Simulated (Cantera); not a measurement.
A freely propagating, adiabatic, planar premixed flame of 14.6 % CH4, 19.4 % O2, 66.0 % N2, equivalence ratio 1.5, unburnt at 600 K and 233 Torr; mixture-averaged transport, grid criteria slope 0.08 and curve 0.16, no radiation.

Computed with Cantera and GRI-Mech 3.0 (53 species, 325 reactions). Burning velocities carry a grid error of a few per cent, more on coarse grids.

x: mole fraction of selected species; z is measured from the peak of heat release.

```tsv
z (mm)	T (K)	u (m/s)	x CH4	x O2	x H2O2	x HCO	x CH2CO	x H
-4.02	600	0.935	0.145	0.193	<1e-8	<1e-8	<1e-8	<1e-8
-2.68	604	0.946	0.144	0.192	7.40e-8	<1e-8	6.15e-8	<1e-8
-2.01	619	0.978	0.141	0.189	?	<1e-8	?	?
-1.34	717	1.15	0.131	0.180	1.89e-6	<1e-8	8.96e-6	4.54e-6
-0.670	1149	1.90	0.0899	0.138	5.38e-6	1.20e-6	0.000135	0.000134
-0.335	1527	2.57	0.0506	0.0910	3.64e-6	1.79e-5	0.000342	0.000847
0	1861	3.19	0.0162	0.0421	1.33e-6	4.31e-5	0.000306	0.00330
0.335	2036	3.51	0.00324	0.0144	2.87e-7	2.61e-5	9.00e-5	0.00620
0.670	2099	3.62	0.000660	0.00447	4.97e-8	8.69e-6	2.21e-5	0.00768
1.34	2128	3.66	5.11e-5	0.000546	1.03e-8	9.60e-7	3.07e-6	0.00818
2.68	2137	3.67	1.73e-6	0.000135	<1e-8	8.50e-8	1.79e-7	0.00786
5.36	2142	3.68	1.64e-8	0.000111	<1e-8	4.80e-8	<1e-8	0.00728
10.7	2150	3.69	<1e-8	?	<1e-8	?	<1e-8	?
```

Problem. What belongs in the gaps?

Solution. 
- -2.01, x H2O2: 3.86e-7
- -2.01, x CH2CO: 5.80e-7
- -2.01, x H: 9.55e-8
- 10.7, x O2: 8.64e-5
- 10.7, x HCO: 4.24e-8
- 10.7, x H: 0.00641
